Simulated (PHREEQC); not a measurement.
0.61 mol of Quartz (SiO2) reacts with 1 kg of water at 40 °C by the database's rate law, with 15 m² per mol, salt factor 1. O2 is buffered at 0.21 atm. CO2 is held at log p = -1.5 (atm). Nothing may precipitate in this run.

The numbers come from PHREEQC with the ion-association model, phreeqc.dat.

### Question
Predict dissolved Si (mol/kgw), SI of Quartz at time (s) = 317000, 502000, 1.26e7, 5.02e7, 2.00e8.

### Answer
| time (s) | dissolved Si (mol/kgw) | SI of Quartz |
|---|---|---|
| 317000 | 3.35e-7 | -2.71 |
| 502000 | 5.30e-7 | -2.51 |
| 1.26e7 | 1.28e-5 | -1.12 |
| 5.02e7 | 4.56e-5 | -0.57 |
| 2.00e8 | 0.000121 | -0.15 |

At this temperature some constants are extrapolated from 25 °C, and those without enthalpy data are left unchanged.
